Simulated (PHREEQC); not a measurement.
0.073 g of hydrous ferric oxide (600 m²/g; 0.2 weak and 0.005 strong sites per Fe, Dzombak-Morel constants, diffuse double layer) in 1 kg of water with 0.001 mol/kgw of an inert sodium salt and 2.2e-06 mol MnCl2, 3.7e-05 mol CuCl2 and 3e-05 mol Na2SO4, at 25 °C; the pH is set by adding NaOH or the inert anion's acid. No oxygen is let in. The system is closed to CO2. Nothing may precipitate in this run.

The series has 17 steps of pH, from 3 to 11.

Computed with PHREEQC (ion-association model, wateq4f.dat).

### Question
Near which pH is half of the Mn sorbed, and on which side is more sorbed?

### Answer
Near pH 8.0, with more sorbed at higher pH.

### Question
Near which pH is half of the Cu sorbed, and on which side is more sorbed?

### Answer
Near pH 5.5, with more sorbed at higher pH.

### Question
Near which pH is half of the S sorbed, and on which side is more sorbed?

### Answer
Near pH 6.5, with more sorbed at lower pH.

Along this series the solution becomes supersaturated in solids that the run did not let form, among them Tenorite. Species that the database lacks are ignored. The database's constant for dissolved Cu(OH)2 is higher than later reviews accept. The oxide is taken as insoluble; below pH 4 it would dissolve.
